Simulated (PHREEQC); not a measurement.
Polishing slurry liquid: speciation

Solution (79 °C): 0.0036 mol/kgw NH3 and 3e-05 mol/kgw H4SiO4. Closed to the air; pH follows from the charge balance.

Model: ion-association model, phreeqc.dat, run in PHREEQC.

**Question.** Give the saturation index SI = log(IAP/K) of SiO2(a) (SiO2), Quartz (SiO2), Chalcedony (SiO2), before anything precipitates. Which could form?

**Answer.** SiO2(a) -2.38; Quartz -1.41; Chalcedony -1.70. All of them are undersaturated. (pH 8.98.)

Away from 25 °C the constants follow the database's enthalpies or fits; those with neither stay at their 25 °C values.

A positive SI says that a solid can form, not how fast.
